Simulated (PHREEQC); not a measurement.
A PHREEQC input (ion-association model, wateq4f.dat):

```
SOLUTION 1
  temp 20
  units g/L
  pH 7.9
  pe 1.6
  Na 134
  K 119
  Ca 448
  Mg 24
  Cl 774
  S(6) 415 as SO4
  Alkalinity 155 as HCO3
  Mn(2) 12.9
  Sr 1.3
  Si 2.96 as SiO2
  B 8.13
  F 0.26
END
USE solution 1
EQUILIBRIUM_PHASES 1
  Quartz 0 0.5
  Celestite 0 0
  CO2(g) -2 10
END
```

It stops with these messages:

```
ERROR: Solute mass exceeds solution mass in conversion from /kgs to /kgw.
ERROR: Program terminating due to input errors.
```

The fault: the units line changed with the numbers kept. The line should read `units mg/L` where the input has `units g/L`. With the mend the run ends at pH 7.08 and ionic strength 0.0441 mol/kgw.
